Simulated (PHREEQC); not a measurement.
PHREEQC input (ion-association model, phreeqc.dat):

```
SOLUTION 1
  temp 25
  units mmol/kgw
  pH 7 charge
  F 28.6
  N(-3) 11
  Si 0.0058
  Cl 0.96
END
```

Output (species under 1e-10 mol/kgw left out):

```
Initial solution 1.

-----------------------------Solution composition------------------------------

	Elements           Molality       Moles

	Cl                9.600e-04   9.600e-04
	F                 2.860e-02   2.860e-02
	N(-3)             1.100e-02   1.100e-02
	Si                5.800e-06   5.800e-06

----------------------------Description of solution----------------------------

                                       pH  =   2.932      Charge balance
                                       pe  =   4.000
    Specific Conductance (µS/cm,  25°C)  = 1781
                        Density (g/cm³)  =   0.99741
                               Volume (L)  =   1.00339
                        Activity of water  =   0.999
                 Ionic strength (mol/kgw)  =   1.230e-02
                       Mass of water (kg)  =   1.000e+00
                 Total alkalinity (eq/kg)  =  -1.856e-02
                       Temperature (°C)  =  25.00
                  Electrical balance (eq)  =  -1.369e-17
 Percent error, 100*(Cat-|An|)/(Cat+|An|)  =  -0.00
                               Iterations  =  10
                                  Total H  = 1.110750e+02
                                  Total O  = 5.550622e+01

----------------------------Distribution of species----------------------------

                                               Log       Log       Log    mole V
   Species          Molality    Activity  Molality  Activity     Gamma  cm³/mol

   H+              1.289e-03   1.169e-03    -2.890    -2.932    -0.043      0.00
   H2O             5.551e+01   9.993e-01     1.744    -0.000     0.000     18.07
Cl            9.600e-04
   Cl-             9.600e-04   8.561e-04    -3.018    -3.067    -0.050     18.15
F             2.860e-02
   HF              1.657e-02   1.662e-02    -1.781    -1.779     0.001     12.50
   F-              1.064e-02   9.480e-03    -1.973    -2.023    -0.050     -1.24
   HF2-            6.767e-04   6.045e-04    -3.170    -3.219    -0.049     22.14
   SiF6-2          5.800e-06   3.733e-06    -5.237    -5.428    -0.191     42.87
N(-3)         1.100e-02
   NH4+            1.100e-02   9.762e-03    -1.959    -2.010    -0.052     18.03
   NH3             4.746e-09   4.760e-09    -8.324    -8.322     0.001     24.42
Si            5.800e-06
   SiF6-2          5.800e-06   3.733e-06    -5.237    -5.428    -0.191     42.87

------------------------------Saturation indices-------------------------------

  Phase               SI** log IAP   log K(298 K,   1 atm)

  Chalcedony       -8.19    -11.74   -3.55  SiO2
  H2(g)           -13.91    -17.01   -3.10  H2
  H2O(g)           -1.50     -0.00    1.50  H2O
  NH3(g)          -10.12     -8.32    1.80  NH3
  O2(g)           -55.46    -58.35   -2.89  O2
  Quartz           -7.76    -11.74   -3.98  SiO2
  SiO2(a)          -9.03    -11.74   -2.71  SiO2

**For a gas, SI = log10(fugacity). Fugacity = pressure * phi / 1 atm.
  For ideal gases, phi = 1.
```

No solid was allowed to form. Complexes and solids missing from the database can't appear. SiF6-2 is the database's only silicon fluoride. Rows of some solids may be left out of the saturation table. The pe isn't typed and stays at its default of 4, so the indices of metals, sulfur and redox gases mean little. The printed conductance leaves out ions that have no diffusion coefficient in the database.
